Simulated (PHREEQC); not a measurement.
TMAH is added in steps, without added water, to 1 kg of water holding 0.0016 mol/kgw Na2B4O7, 0.00037 mol/kgw H4SiO4 and 0.0003 mol/kgw HI, at 25 °C. Oxygen is held at 0.21 atm. No CO2 enters from the air. The run lets SiO2(a) precipitate or redissolve, and no other solid.

Base run: PHREEQC, ion-association model, wateq4f.dat. Each further column changes one thing. The table gives H3SiO4- (mol/kgw).

```json
[
 {"TMAH added (mol)": "0", "base": "6.22e-5", "temperature from 25 to 40 °C": "7.30e-5", "diluted 5-fold with water": "1.21e-5", "temperature from 25 to 50 °C": "7.88e-5", "no solid may form": "6.22e-5"},
 {"TMAH added (mol)": "0.00025", "base": "7.04e-5", "temperature from 25 to 40 °C": "8.21e-5", "diluted 5-fold with water": "2.12e-5", "temperature from 25 to 50 °C": "___", "no solid may form": "7.04e-5"},
 {"TMAH added (mol)": "0.00075", "base": "8.89e-5", "temperature from 25 to 40 °C": "0.000102", "diluted 5-fold with water": "4.99e-5", "temperature from 25 to 50 °C": "0.000109", "no solid may form": "8.89e-5"},
 {"TMAH added (mol)": "0.001", "base": "9.95e-5", "temperature from 25 to 40 °C": "0.000114", "diluted 5-fold with water": "6.05e-5", "temperature from 25 to 50 °C": "___", "no solid may form": "9.95e-5"},
 {"TMAH added (mol)": "0.00125", "base": "0.000111", "temperature from 25 to 40 °C": "___", "diluted 5-fold with water": "___", "temperature from 25 to 50 °C": "0.000133", "no solid may form": "0.000111"},
 {"TMAH added (mol)": "0.00175", "base": "0.000138", "temperature from 25 to 40 °C": "0.000153", "diluted 5-fold with water": "6.88e-5", "temperature from 25 to 50 °C": "0.000159", "no solid may form": "0.000138"},
 {"TMAH added (mol)": "0.002", "base": "0.000153", "temperature from 25 to 40 °C": "0.000168", "diluted 5-fold with water": "6.96e-5", "temperature from 25 to 50 °C": "___", "no solid may form": "0.000153"},
 {"TMAH added (mol)": "0.00225", "base": "0.000170", "temperature from 25 to 40 °C": "0.000184", "diluted 5-fold with water": "7.00e-5", "temperature from 25 to 50 °C": "0.000189", "no solid may form": "0.000170"},
 {"TMAH added (mol)": "0.00275", "base": "0.000209", "temperature from 25 to 40 °C": "0.000219", "diluted 5-fold with water": "7.05e-5", "temperature from 25 to 50 °C": "0.000221", "no solid may form": "0.000209"},
 {"TMAH added (mol)": "0.003", "base": "0.000232", "temperature from 25 to 40 °C": "0.000238", "diluted 5-fold with water": "7.06e-5", "temperature from 25 to 50 °C": "0.000238", "no solid may form": "0.000232"},
 {"TMAH added (mol)": "0.00325", "base": "0.000255", "temperature from 25 to 40 °C": "0.000257", "diluted 5-fold with water": "7.07e-5", "temperature from 25 to 50 °C": "0.000254", "no solid may form": "0.000255"},
 {"TMAH added (mol)": "0.00375", "base": "0.000301", "temperature from 25 to 40 °C": "___", "diluted 5-fold with water": "7.07e-5", "temperature from 25 to 50 °C": "0.000284", "no solid may form": "0.000301"},
 {"TMAH added (mol)": "0.004", "base": "0.000318", "temperature from 25 to 40 °C": "0.000306", "diluted 5-fold with water": "7.07e-5", "temperature from 25 to 50 °C": "___", "no solid may form": "0.000318"}
]
```

Some entries are withheld; supply them.


- 0.00025, temperature from 25 to 50 °C: 8.83e-5
- 0.001, temperature from 25 to 50 °C: 0.000121
- 0.00125, temperature from 25 to 40 °C: 0.000126
- 0.00125, diluted 5-fold with water: 6.53e-5
- 0.002, temperature from 25 to 50 °C: 0.000174
- 0.00375, temperature from 25 to 40 °C: 0.000291
- 0.004, temperature from 25 to 50 °C: 0.000297

(CH3)4N+ isn't in the database: it is added as a free cation with an ion size of 4 Å. At this temperature some constants are extrapolated from 25 °C, and those without enthalpy data are left unchanged.
